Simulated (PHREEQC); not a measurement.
Brackish or sea water (model solution)

Synthetic water in mmol/kgw, 25 °C, pH 8.57, pe -0.6:

```
constituent           mmol/kgw
--------------------  --------
Na                         306
K                         2.94
Ca                        2.99
Mg                        22.7
Cl                         309
S(6)                      19.8
Alkalinity (meq/kgw)      1.77
F                       0.0366
Li                       0.233
Mn(2)                      8.6
```

Valence states are taken as typed.

The numbers come from PHREEQC with the ion-association model, wateq4f.dat.

### Question
Give the saturation index SI = log(IAP/K) of Epsomite (MgSO4:7H2O), Mirabilite (Na2SO4:10H2O), before anything precipitates. Which could form?

### Answer
Epsomite -2.71; Mirabilite -2.85. All of them are undersaturated. (pH 8.57.)
